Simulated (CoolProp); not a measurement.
The fluid at 293.15 K and 0.0361 MPa is compressed adiabatically to 0.132 MPa with isentropic efficiency 0.9. The same conditions are run with several fluids, on thermodynamics alone (safety and materials aside).

Values from CoolProp's reference Helmholtz-energy equation of state of each fluid (R1234ze(Z): Akasaka 2019; R22: Kamei 1995; cyclopropane: Polt 1992; vinyl chloride: Thol 2022; R123: Younglove 1994). The equations of Platzer and Polt are older, rougher fits.

```tsv
fluid	work (kJ/kg)	final temperature (K)	final density (kg/m³)
R1234ze(Z)	31.9	332.8	5.63
R22	44.3	359.1	3.86
cyclopropane	90.9	356.5	1.90
vinyl chloride	61.5	361.7	2.78
R123	23.6	329.8	7.67
```
